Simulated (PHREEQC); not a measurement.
PHREEQC input (ion-association model, phreeqc.dat):

```
SOLUTION 1
  temp 25
  units mol/kgw
  pH 7 charge
  F 0.2878
  N(-3) 0.1426
  Si 0.0013
  S(6) 8.6e-05
END
```

Output (species under 1e-08 mol/kgw left out):

```
Initial solution 1.

-----------------------------Solution composition------------------------------

	Elements           Molality       Moles

	F                 2.878e-01   2.878e-01
	N(-3)             1.426e-01   1.426e-01
	S(6)              8.600e-05   8.600e-05
	Si                1.300e-03   1.300e-03

----------------------------Description of solution----------------------------

                                       pH  =   3.035      Charge balance
                                       pe  =   4.000
    Specific Conductance (µS/cm,  25°C)  = 13454
                        Density (g/cm³)  =   1.00058
                               Volume (L)  =   1.00764
                        Activity of water  =   0.993
                 Ionic strength (mol/kgw)  =   1.451e-01
                       Mass of water (kg)  =   1.000e+00
                 Total alkalinity (eq/kg)  =  -1.454e-01
                       Temperature (°C)  =  25.00
                  Electrical balance (eq)  =  -1.209e-14
 Percent error, 100*(Cat-|An|)/(Cat+|An|)  =  -0.00
                               Iterations  =  14
                                  Total H  = 1.117230e+02
                                  Total O  = 5.550656e+01

----------------------------Distribution of species----------------------------

                                               Log       Log       Log    mole V
   Species          Molality    Activity  Molality  Activity     Gamma  cm³/mol

   H+              1.139e-03   9.231e-04    -2.943    -3.035    -0.091      0.00
   H2O             5.551e+01   9.934e-01     1.744    -0.003     0.000     18.07
F             2.878e-01
   F-              1.020e-01   7.473e-02    -0.991    -1.127    -0.135     -0.99
   HF              1.001e-01   1.035e-01    -1.000    -0.985     0.015     12.50
   HF2-            3.897e-02   2.967e-02    -1.409    -1.528    -0.118     22.39
   SiF6-2          1.300e-03   4.325e-04    -2.886    -3.364    -0.478     43.89
N(-3)         1.426e-01
   NH4+            1.426e-01   1.014e-01    -0.846    -0.994    -0.148     18.21
   NH4SO4-         3.024e-05   2.302e-05    -4.519    -4.638    -0.118     38.29
   NH3             6.054e-08   6.260e-08    -7.218    -7.203     0.015     24.42
S(6)          8.600e-05
   SO4-2           5.368e-05   1.762e-05    -4.270    -4.754    -0.484     15.83
   NH4SO4-         3.024e-05   2.302e-05    -4.519    -4.638    -0.118     38.29
   HSO4-           2.078e-06   1.581e-06    -5.682    -5.801    -0.118     40.59
Si            1.300e-03
   SiF6-2          1.300e-03   4.325e-04    -2.886    -3.364    -0.478     43.89

------------------------------Saturation indices-------------------------------

  Phase               SI** log IAP   log K(298 K,   1 atm)

  Chalcedony      -11.10    -14.65   -3.55  SiO2
  H2(g)           -14.12    -17.22   -3.10  H2
  H2O(g)           -1.51     -0.00    1.50  H2O
  NH3(g)           -9.00     -7.20    1.80  NH3
  O2(g)           -55.05    -57.95   -2.89  O2
  Quartz          -10.67    -14.65   -3.98  SiO2
  SiO2(a)         -11.94    -14.65   -2.71  SiO2

**For a gas, SI = log10(fugacity). Fugacity = pressure * phi / 1 atm.
  For ideal gases, phi = 1.
```

No solid was allowed to form. SiF6-2 is the database's only silicon fluoride. Rows of some solids may be left out of the saturation table. The pe isn't typed and stays at its default of 4, so the indices of metals, sulfur and redox gases mean little. The printed conductance leaves out ions that have no diffusion coefficient in the database.
